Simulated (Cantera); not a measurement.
An adiabatic, constant-pressure homogeneous reactor starts with C₂H₄ : O₂ : N₂ = 1 : 3.06 : 11.5 (molar parts), at 1348 K and 500000 Pa. Integrator tolerance rtol = 1e-08.

Detailed kinetics in Cantera: GRI-Mech 3.0 (53 species, 325 reactions). GRI-Mech 3.0 was tuned for natural gas; its chemistry of ethylene as a main component is partial and can be far from experiment.

Question: What does this change do: 1.5 parts H2 added?

Answer: 
| quantity | before | after |
|---|---|---|
| time of steepest temperature rise | 34.0 µs | 12.5 µs |
| temperature at 6.00 s | 2870 K | 2930 K |
| equilibrium temperature | 2870 K | 2930 K |
| x(C₂H₄) at 6.00 s | <1e-12 (gas-phase equilibrium <1e-12) | <1e-12 (gas-phase equilibrium <1e-12) |
| x(O₂) at 6.00 s | 0.0210 (gas-phase equilibrium 0.0210) | 0.00560 (gas-phase equilibrium 0.00560) |
| x(NO) at 6.00 s | 0.0121 (gas-phase equilibrium 0.0121) | 0.00654 (gas-phase equilibrium 0.00654) |
| x(N₂O) at 6.00 s | 1.44e-6 (gas-phase equilibrium 1.44e-6) | 7.53e-7 (gas-phase equilibrium 7.53e-7) |
| x(C₂H₂) at 6.00 s | <1e-12 (gas-phase equilibrium <1e-12) | <1e-12 (gas-phase equilibrium <1e-12) |
| x(HCO) at 6.00 s | 9.41e-8 (gas-phase equilibrium 9.41e-8) | 2.96e-7 (gas-phase equilibrium 2.96e-7) |
